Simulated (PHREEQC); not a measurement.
Make-up at 50 °C: 49 mmol/kgw K2CO3 and 0.054 mmol/kgw CuSO4. Closed to the air; pH follows from the charge balance.

Equilibrium calculation in PHREEQC: ion-association model, wateq4f.dat.

Give the saturation index SI = log(IAP/K) of Cu(OH)2 (Cu(OH)2), Tenorite (CuO), before anything precipitates. Which could form?

Cu(OH)2 +1.62; Tenorite +2.64. Supersaturated: Cu(OH)2, Tenorite. (pH 10.79.)

Constants without temperature data keep their 25 °C values here. The database's constant for dissolved Cu(OH)2 is higher than later reviews accept.
